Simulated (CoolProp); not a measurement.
A single-stage vapour-compression cycle with 1-butene: evaporating at 321.15 K (dew point), condensing at 341.15 K (bubble point), superheat 5 K, subcooling 2 K, compressor efficiency 0.65, no pressure losses. Each further row changes one setting.

Model: reference Helmholtz-energy equation of state, Lemmon 2005, in CoolProp. It is a short technical equation, of lower accuracy than the large ones.

```
case                              cooling COP  pressure ratio  discharge temperature (K)  refrigerating effect (kJ/kg)  volumetric capacity (kJ/m³)
--------------------------------  -----------  --------------  -------------------------  ----------------------------  ---------------------------
as stated                                9.46            1.62                      350.0                           297                         3980
evaporating temperature 326.15 K         13.1               ?                      348.9                           303                         4600
condensing temperature 336.15 K          12.9               ?                          ?                           310                         4150
subcooling 7 K                           9.86            1.62                      350.0                           310                         4150
superheat 15 K                           9.57            1.62                          ?                           316                         4030
compressor efficiency 0.55                  ?            1.62                          ?                           297                         3980
```

Q: Complete the blanks.

A: 
- evaporating temperature 326.15 K, pressure ratio: 1.43
- condensing temperature 336.15 K, pressure ratio: 1.45
- condensing temperature 336.15 K, discharge temperature (K): 344.2
- superheat 15 K, discharge temperature (K): 359.9
- compressor efficiency 0.55, cooling COP: 8.00
- compressor efficiency 0.55, discharge temperature (K): 352.8
